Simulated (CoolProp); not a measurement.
The fluid at 298.15 K and 0.714 MPa (stagnation) flows isentropically through a choked orifice. The same conditions are run with several fluids, on thermodynamics alone (safety and materials aside).

Values from CoolProp's reference Helmholtz-energy equation of state of each fluid (hydrogen chloride: Thol 2018; CH2F2 (R32): Tillner-Roth 1997; carbonyl sulfide: Lemmon 2006; R1123: Akasaka 2020; R1132(E): Akasaka 2024).

| fluid | throat to inlet pressure ratio | mass flux (kg/(m² s)) | throat temperature (K) |
|---|---|---|---|
| hydrogen chloride | 0.530 | 1910 | 249.1 |
| CH2F2 (R32) | 0.557 | 2240 | 264.6 |
| carbonyl sulfide | 0.556 | 2400 | 262.7 |
| R1123 | 0.582 | 2700 | 277.1 |
| R1132(E) | 0.577 | 2410 | 273.8 |
